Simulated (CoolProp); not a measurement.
A single-stage vapour-compression cycle with the fluid: evaporating at 230.15 K (dew point), condensing at 297.15 K (bubble point), superheat 2 K, subcooling 0 K, compressor efficiency 0.75, no pressure losses. The same conditions are run with several fluids, on thermodynamics alone (safety and materials aside).

Model: reference Helmholtz-energy equation of state of each fluid (1-butene: Lemmon 2005; R410A: Lemmon 2003; R124: de Vries 1995; R1234yf: Lemmon 2022; isobutene: Lemmon 2005), in CoolProp. Blends and air are pseudo-pure fits.

Rank 1-butene, R410A, R124, R1234yf, isobutene by cooling COP, highest first.

1-butene (1.98), isobutene (1.97), R124 (1.88), R410A (1.81), R1234yf (1.74)

| fluid | pressure ratio | discharge temperature (K) | refrigerating effect (kJ/kg) | volumetric capacity (kJ/m³) |
|---|---|---|---|---|
| 1-butene | 15.5 | 334.7 | 283 | 154 |
| R410A | 10.6 | 360.2 | 167 | 1010 |
| R124 | 16.6 | 322.3 | 109 | 175 |
| R1234yf | 12.4 | 313.6 | 104 | 338 |
| isobutene | 15.5 | 330.3 | 278 | 156 |
